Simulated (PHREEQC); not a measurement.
Predominance of Fe at 25 °C: total Fe 2e-05 mol/kgw, P 0.003, in an inert sodium salt; pH is set by adding NaOH or an inert acid, and the ionic strength runs from 0.019 to 0.17 mol/kgw over the map. No CO2 enters from the air. The second axis is pe, inside the stability field of water, with full redox equilibrium. Solids allowed: Hematite, Vivianite, Strengite, Magnetite. Others were left out.  Each point names the form that holds most of the Fe.

All values are PHREEQC results (ion-association model, wateq4f.dat), not measurements.

### Question
At pe = -2, how does the predominant form change with pH (grid from 3 to 13, step 1)?

### Answer
Fe+2 at pH 3 to 6; Hematite (solid) at pH 7 to 13.

Phases and species missing from the database can't appear, and slow reactions may keep a real system off this map. H3PO4, which wateq4f.dat lacks, is added to it with the constant of phreeqc.dat. Solid Fe(OH)2 and iron metal are not in the database.
